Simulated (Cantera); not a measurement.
An isothermal, constant-pressure homogeneous reactor starts with 1.46 % C2H4, 1.46 % O2, 97.1 % N2, equivalence ratio 3.0, at 1098 K and 5.00 bar.

Model: GRI-Mech 3.0 (53 species, 325 reactions), integrated in Cantera. GRI-Mech 3.0 was tuned for natural gas; its chemistry of ethylene as a main component is partial and can be far from experiment.

x: mole fraction; the columns are a selection and need not sum to one.

```tsv
t (s)	x C2H4	x O2	x H2	x CH2O	x CH2CO
0.000800	0.0146	0.0146	8.05e-9	2.21e-12	3.79e-12
0.00213	0.0146	0.0146	2.14e-8	9.91e-12	1.69e-11
0.00566	0.0146	0.0146	5.69e-8	7.20e-11	1.23e-10
0.0150	0.0146	0.0146	1.54e-7	?	5.48e-9
0.0400	0.00490	0.000761	0.00486	?	0.000563
0.106	0.00427	7.55e-5	0.00537	?	0.000256
0.283	0.00411	1.22e-5	0.00550	?	0.000127
0.752	0.00397	1.73e-6	0.00561	?	5.39e-5
2.00	0.00378	7.21e-8	0.00579	?	1.19e-5
5.32	0.00349	6.48e-11	0.00605	?	4.56e-7
14.1	0.00323	<1e-12	0.00628	8.99e-10	7.97e-8
37.6	0.00311	<1e-12	0.00631	9.13e-10	8.04e-8
100	0.00295	<1e-12	0.00627	9.27e-10	7.47e-8
```

Complete the blanks.


- 0.0150, x CH2O: 3.20e-9
- 0.0400, x CH2O: 0.000142
- 0.106, x CH2O: 2.15e-5
- 0.283, x CH2O: 4.04e-6
- 0.752, x CH2O: 6.48e-7
- 2.00, x CH2O: 5.63e-8
- 5.32, x CH2O: 2.24e-9
